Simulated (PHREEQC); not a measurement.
0.39 mol of Pyrite (FeS2) reacts with 1 kg of water holding 0.012 mol/kgw NaOH and 0.079 mol/kgw Na2SO4 at 25 °C by the database's rate law, with log area -0.1 (m² per mol), exponents 0.67, 0.5 (O2) and -0.11 (H+). Oxygen is held at 0.21 atm. CO2 from the air is kept out. The run lets Hematite precipitate or redissolve, and no other solid.

Base run: PHREEQC, ion-association model, phreeqc.dat. Each further column changes one thing. The table gives dissolved Fe (mol/kgw).

```csv
time (s),base,surface area ten times larger
2000,2.77e-12,2.76e-12
5020,2.77e-12,2.74e-12
7960,2.77e-12,2.72e-12
20000,2.76e-12,2.65e-12
50200,2.74e-12,2.48e-12
79600,2.72e-12,2.31e-12
200000,2.65e-12,1.63e-12
502000,2.48e-12,1.08e-13
796000,2.31e-12,7.69e-11
2000000,1.63e-12,6.23e-9
```
